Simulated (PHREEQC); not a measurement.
Part of a PHREEQC output (ion-association model, phreeqc.dat) (species under 1e-09 mol/kgw left out):

```
Initial solution 1.

-----------------------------Solution composition------------------------------

	Elements           Molality       Moles

	F                 1.156e-01   1.156e-01
	N(-3)             2.000e-03   2.000e-03
	Si                3.600e-03   3.600e-03

----------------------------Description of solution----------------------------

                                       pH  =   2.104      Charge balance
                                       pe  =   4.000
    Specific Conductance (µS/cm,  85°C)  = 8245
                        Density (g/cm³)  =   0.96960
                               Volume (L)  =   1.03386
                        Activity of water  =   0.998
                 Ionic strength (mol/kgw)  =   1.445e-02
                       Mass of water (kg)  =   1.000e+00
                 Total alkalinity (eq/kg)  =  -1.136e-01
                       Temperature (°C)  =  85.00
                  Electrical balance (eq)  =  -2.106e-14
 Percent error, 100*(Cat-|An|)/(Cat+|An|)  =  -0.00
                               Iterations  =  12
                                  Total H  = 1.111196e+02
                                  Total O  = 5.550622e+01

----------------------------Distribution of species----------------------------

                                               Log       Log       Log    mole V
   Species          Molality    Activity  Molality  Activity     Gamma  cm³/mol

   H+              8.851e-03   7.873e-03    -2.053    -2.104    -0.051      0.00
   H2O             5.551e+01   9.982e-01     1.744    -0.001     0.000     18.60
F             1.156e-01
   HF              8.935e-02   8.965e-02    -1.049    -1.047     0.001     13.97
   SiF6-2          3.600e-03   2.115e-03    -2.444    -2.675    -0.231     42.14
   F-              2.652e-03   2.305e-03    -2.576    -2.637    -0.061     -2.83
   HF2-            9.997e-04   8.716e-04    -3.000    -3.060    -0.060     22.26
N(-3)         2.000e-03
   NH4+            2.000e-03   1.730e-03    -2.699    -2.762    -0.063     17.88
   NH3             4.131e-09   4.145e-09    -8.384    -8.383     0.001     24.17
Si            3.600e-03
   SiF6-2          3.600e-03   2.115e-03    -2.444    -2.675    -0.231     42.14
   H4SiO4          2.379e-07   2.387e-07    -6.624    -6.622     0.001     49.23

------------------------------Saturation indices-------------------------------

  Phase               SI** log IAP   log K(358 K,   1 atm)

  Chalcedony       -3.65     -6.62   -2.97  SiO2
  H2(g)           -12.45    -15.57   -3.12  H2
  H2O(g)           -0.25     -0.00    0.25  H2O
  NH3(g)           -9.17     -8.38    0.79  NH3
  O2(g)           -42.00    -45.11   -3.11  O2
  Quartz           -3.38     -6.62   -3.24  SiO2
  SiO2(a)          -4.32     -6.62   -2.30  SiO2

**For a gas, SI = log10(fugacity). Fugacity = pressure * phi / 1 atm.
  For ideal gases, phi = 1.
```

What share of the F does its main species hold, and what mean charge does dissolved F carry?

HF holds 77 % of the F; over all its species the charge per F is -0.09.

This is a speciation only: nothing precipitates in the calculation. At this temperature some constants are extrapolated from 25 °C, and those without enthalpy data are left unchanged. SiF6-2 is the database's only silicon fluoride. Rows of some solids may be left out of the saturation table. The pe isn't typed and stays at its default of 4, so the indices of metals, sulfur and redox gases mean little. The printed conductance leaves out ions that have no diffusion coefficient in the database. Solids whose constants lack an enthalpy keep their 25 °C log K in the table.
